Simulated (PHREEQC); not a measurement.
Synthetic water in mg/L, 25 °C, pH 6.89, pe 10.6: Na 164; K 0.358; Ca 32.2; Mg 54.4; Cl 45.1; S(6) as SO4 11.2; Alkalinity as HCO3 681; O(0) (dissolved oxygen) 0.768; Cd 0.357; Ba 1.32; Li 1.05.

Valence states are taken as typed.

Equilibrium calculation in PHREEQC: ion-association model, phreeqc.dat.

The ionic strength comes out as 0.0156 mol/kgw. The specific conductance is 1140 µS/cm and the charge-balance error comes out as 2.9 %.

```csv
species,molality,activity,log γ
HCO3-,0.0109,0.00965,-0.052
Na+,0.00710,0.00628,-0.053
CO2,0.00279,0.00280,0.002
Mg+2,0.00205,0.00128,-0.205
Cl-,0.00127,0.00112,-0.055
Ca+2,0.000734,0.000454,-0.209
```

Precipitation was switched off in this run. The solution is supersaturated, for example in Otavite, Barite, so a real one may precipitate; this is no full list. The database's cadmium carbonate complexes are estimates of doubtful size.
